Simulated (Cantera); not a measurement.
Input (Python, Cantera) and output of one run.

```python
import numpy as np
import cantera as ct

gas_names = """
    C CH CH2 CH3 CH2OH CH3O CH4 CH3OH CN CO CO2 COOH C2 C2H CHCO,ketyl C2H2,acetylene C2H2,vinylidene
    CH2CO,ketene C2H3,vinyl CH3CN CH3CO,acetyl C2H4 C2H4O,ethylen CH3CHO,ethanal CH3COOH (HCOOH)2 C2H5
    C2H6 CH3OCH3 C2H5OH CCN CNC C2N2 C2O C3 C3H3,propargyl C3H4,allene C3H4,propyne C3H4,cyclo-
    C3H5,allyl C3H6,propylene C3H6,cyclo- C3H6O C3H7,n-propyl C3H7,i-propyl C3H8 C3H8O,1propanol
    C3H8O,2propanol C3O2 C4 C4H2 C4H4,1,3-cyclo- C4H6,butadiene C4H6,2-butyne C4H6,cyclo- C4H8,1-butene
    C4H8,cis2-buten C4H8,tr2-butene C4H8,isobutene C4H8,cyclo- (CH3COOH)2 C4H9,n-butyl C4H9,i-butyl
    C4H9,s-butyl C4H9,t-butyl C4H10,isobutane C4H10,n-butane C4N2 C5 C5H6,1,3cyclo- C5H8,cyclo-
    C5H10,1-pentene C5H10,cyclo- C5H11,pentyl C5H11,t-pentyl C5H12,n-pentane C5H12,i-pentane
    CH3C(CH3)2CH3 C6H2 C6H5,phenyl C6H5O,phenoxy C6H6 C6H5OH,phenol C6H10,cyclo- C6H12,1-hexene
    C6H12,cyclo- C6H13,n-hexyl C7H7,benzyl C7H8 C7H8O,cresol C7H14,1-heptene C7H15,n-heptyl
    C7H16,n-heptane C8H8,styrene C8H10,ethylbenz C8H16,1-octene C8H17,n-octyl C8H18,isooctane
    C8H18,n-octane C9H19,n-nonyl C10H8,naphthale C10H21,n-decyl C12H9,o-bipheny C12H10,bipheny H HCN HCO
    HCCN HNC HNCO HNO HNO2 HNO3 HO2 H2 HCHO,formaldehy HCOOH H2O H2O2 N NCO NH NH2 NH3 NH2OH NO NO2 NO3
    N2 N2H2 N2H4 N2O O OH O2 O3
""".split()
cond_names = """
    C(gr) C6H6(L) C7H8(L) C8H18(L),n-octa H2O(s) H2O(L)
""".split()


def load(file, names, dense=False):
    # The tables refer to 1 bar. Condensed volumes are neglected.
    table = {s.name: s for s in ct.Species.list_from_file(file)}
    out = []
    for n in names:
        d = dict(table[n].input_data)
        d["thermo"] = dict(d["thermo"], **{"reference-pressure": 1e5})
        if dense:
            d["equation-of-state"] = {"model": "constant-volume", "density": "1e6 g/cm^3"}
        out.append(ct.Species.from_dict(d))
    return out


gas = ct.Solution(thermo="ideal-gas", species=load("nasa_gas.yaml", gas_names))
cond = {s.name: ct.Solution(thermo="fixed-stoichiometry", species=[s], name=s.name)
        for s in load("nasa_condensed.yaml", cond_names, dense=True)}
atoms = {
    'CH3OH': {'C': 1, 'H': 4, 'O': 1},
    'NH3': {'N': 1, 'H': 3},
    'H2': {'H': 2},
}
top_T = {'C(gr)': 4500}  # K; cautious upper limits of use, not melting points


def equilibrate(T, P, feed):
    n = {}
    for name, mol in feed.items():
        for a, k in atoms[name].items():
            n[a] = n.get(a, 0.0) + k * mol
    gas.TPX = T, P, n
    mass = sum(n.values()) * gas.mean_molecular_weight
    gas.equilibrate("TP")
    valid = [c for c in cond.values() if c.min_temp <= T <= top_T.get(c.name, c.max_temp)]
    mix = ct.Mixture([(gas, mass / gas.mean_molecular_weight)] + [(c, 0.0) for c in valid])
    mix.T, mix.P = T, P
    mix.equilibrate("TP", solver="vcs", rtol=1e-11, max_steps=5000)
    return mix


results = []
feed = {'CH3OH': 1, 'NH3': 0.37, 'H2': 14}  # mol
T = 725  # K
P = 750000  # Pa
mix = equilibrate(T, P, feed)
results.append((T, P, feed, dict(zip(mix.species_names, mix.species_moles))))
print(gas.report(threshold=0.001))
for i in range(1, mix.n_phases):
    print(f"{mix.phase(i).name:16s} {mix.phase_moles(i):12.5e} mol")
```

Output:

```
       temperature   725 K
          pressure   7.5e+05 Pa
           density   0.52832 kg/m^3
  mean mol. weight   4.2463 kg/kmol
   phase of matter   gas

                          1 kg             1 kmol
                     ---------------   ---------------
          enthalpy       -1.6949e+06       -7.1972e+06  J
   internal energy       -3.1145e+06       -1.3225e+07  J
           entropy             36240        1.5389e+05  J/K
    Gibbs function       -2.7969e+07       -1.1876e+08  J
 heat capacity c_p            7531.9             31983  J/K
 heat capacity c_v            5573.8             23668  J/K

                      mass frac. Y      mole frac. X     chem. pot. / RT
                     ---------------   ---------------   ---------------
               CH4             0.241          0.063789           -37.041
                H2           0.40764            0.8586           -14.907
               H2O           0.27063          0.063789            -64.81
               NH3          0.016215         0.0040428            -35.72
                N2          0.064519         0.0097796           -26.718
     [ +131 minor]        1.6581e-06        2.1204e-07

C(gr)             0.00000e+00 mol
```

Equilibrium computed with Cantera from the NASA thermochemical tables; the gas is ideal and each condensed phase is pure.
